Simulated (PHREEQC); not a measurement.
PHREEQC input (ion-association model, phreeqc.dat):

```
SOLUTION 1
  temp 25
  units mol/kgw
  pH 7 charge
  Cl 0.031
  Na 0.031
END
```

Output (species under 1e-08 mol/kgw left out):

```
Initial solution 1.

-----------------------------Solution composition------------------------------

	Elements           Molality       Moles

	Cl                3.100e-02   3.100e-02
	Na                3.100e-02   3.100e-02

----------------------------Description of solution----------------------------

                                       pH  =   6.990      Charge balance
                                       pe  =   4.000
    Specific Conductance (µS/cm,  25°C)  = 3488
                        Density (g/cm³)  =   0.99833
                               Volume (L)  =   1.00349
                        Activity of water  =   0.999
                 Ionic strength (mol/kgw)  =   3.100e-02
                       Mass of water (kg)  =   1.000e+00
                 Total alkalinity (eq/kg)  =  -9.095e-19
                       Temperature (°C)  =  25.00
                  Electrical balance (eq)  =  -1.120e-17
 Percent error, 100*(Cat-|An|)/(Cat+|An|)  =  -0.00
                               Iterations  =   4
                                  Total H  = 1.110124e+02
                                  Total O  = 5.550622e+01

----------------------------Distribution of species----------------------------

                                               Log       Log       Log    mole V
   Species          Molality    Activity  Molality  Activity     Gamma  cm³/mol

   H+              1.173e-07   1.024e-07    -6.931    -6.990    -0.059      0.00
   OH-             1.173e-07   9.876e-08    -6.931    -7.005    -0.075     -3.94
   H2O             5.551e+01   9.989e-01     1.744    -0.000     0.000     18.07
Cl            3.100e-02
   Cl-             3.100e-02   2.616e-02    -1.509    -1.582    -0.074     18.21
Na            3.100e-02
   Na+             3.100e-02   2.638e-02    -1.509    -1.579    -0.070     -1.27

------------------------------Saturation indices-------------------------------

  Phase               SI** log IAP   log K(298 K,   1 atm)

  H2(g)           -22.03    -25.13   -3.10  H2
  H2O(g)           -1.50     -0.00    1.50  H2O
  Halite           -4.73     -3.16    1.57  NaCl
  O2(g)           -39.23    -42.12   -2.89  O2

**For a gas, SI = log10(fugacity). Fugacity = pressure * phi / 1 atm.
  For ideal gases, phi = 1.
```

This is a speciation only: nothing precipitates in the calculation. Species that the database lacks are ignored. Rows of some solids may be left out of the saturation table. The pe isn't typed and stays at its default of 4, so the indices of metals, sulfur and redox gases mean little.
